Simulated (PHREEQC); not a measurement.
Part of a PHREEQC output (ion-association model, wateq4f.dat) (species under 1e-09 mol/kgw left out):

```
Initial solution 1.

-----------------------------Solution composition------------------------------

	Elements           Molality       Moles

	C(4)              9.400e-04   9.400e-04
	Cl                9.100e-03   9.100e-03
	N(-3)             4.200e-01   4.200e-01
	Na                1.880e-03   1.880e-03
	S(6)              2.100e-01   2.100e-01

----------------------------Description of solution----------------------------

                                       pH  =   2.765      Charge balance
                                       pe  =   4.000
                        Activity of water  =   0.991
                 Ionic strength (mol/kgw)  =   4.277e-01
                       Mass of water (kg)  =   1.000e+00
                 Total alkalinity (eq/kg)  =  -7.220e-03
                       Total CO2 (mol/kg)  =   9.400e-04
                       Temperature (°C)  =  19.00
                  Electrical balance (eq)  =  -1.388e-16
 Percent error, 100*(Cat-|An|)/(Cat+|An|)  =  -0.00
                               Iterations  =   9
                                  Total H  = 1.126997e+02
                                  Total O  = 5.634810e+01

----------------------------Distribution of species----------------------------

                                               Log       Log       Log    mole V
   Species          Molality    Activity  Molality  Activity     Gamma  cm³/mol

   H+              2.226e-03   1.717e-03    -2.653    -2.765    -0.113      0.00
   H2O             5.551e+01   9.908e-01     1.744    -0.004     0.000     18.04
C(4)          9.400e-04
   CO2             9.397e-04   1.037e-03    -3.027    -2.984     0.043     (0)
   HCO3-           3.479e-07   2.445e-07    -6.459    -6.612    -0.153     (0)
Cl            9.100e-03
   Cl-             9.100e-03   5.980e-03    -2.041    -2.223    -0.182     (0)
N(-3)         4.200e-01
   NH4+            3.195e-01   2.342e-01    -0.496    -0.630    -0.135     (0)
   NH4SO4-         1.005e-01   6.964e-02    -0.998    -1.157    -0.159     (0)
   NH3             5.043e-08   5.043e-08    -7.297    -7.297     0.000     (0)
Na            1.880e-03
   Na+             1.689e-03   1.207e-03    -2.772    -2.918    -0.146     (0)
   NaSO4-          1.912e-04   1.344e-04    -3.719    -3.872    -0.153     (0)
S(6)          2.100e-01
   SO4-2           1.043e-01   2.308e-02    -0.982    -1.637    -0.655     (0)
   NH4SO4-         1.005e-01   6.964e-02    -0.998    -1.157    -0.159     (0)
   HSO4-           4.995e-03   3.391e-03    -2.301    -2.470    -0.168     (0)
   NaSO4-          1.912e-04   1.344e-04    -3.719    -3.872    -0.153     (0)

------------------------------Saturation indices-------------------------------

  Phase               SI** log IAP   log K(292 K,   1 atm)

  CO2(g)           -1.59     -2.98   -1.39  CO2
  H2(g)           -13.53    -16.65   -3.12  H2
  H2O(g)           -1.67     -0.00    1.67  H2O
  Halite           -6.71     -5.14    1.57  NaCl
  Mirabilite       -6.11     -7.51   -1.40  Na2SO4:10H2O
  Nahcolite        -8.93     -9.53   -0.60  NaHCO3
  Natron          -18.56    -20.11   -1.55  Na2CO3:10H2O
  NH3(g)           -9.19     -7.30    1.89  NH3
  O2(g)           -58.21    -61.06   -2.85  O2
  Thenardite       -7.30     -7.47   -0.17  Na2SO4
  Thermonatrite   -20.24    -20.07    0.17  Na2CO3:H2O
  Trona           -29.08    -29.61   -0.52  NaHCO3:Na2CO3:2H2O

**For a gas, SI = log10(fugacity). Fugacity = pressure * phi / 1 atm.
  For ideal gases, phi = 1.
```

Problem. What share of the Na does its main species hold, and what mean charge does dissolved Na carry?

Solution. Na+ holds 90 % of the Na; over all its species the charge per Na is 0.80.

No solid was allowed to form. Rows of some solids may be left out of the saturation table. The pe isn't typed and stays at its default of 4, so the indices of metals, sulfur and redox gases mean little.
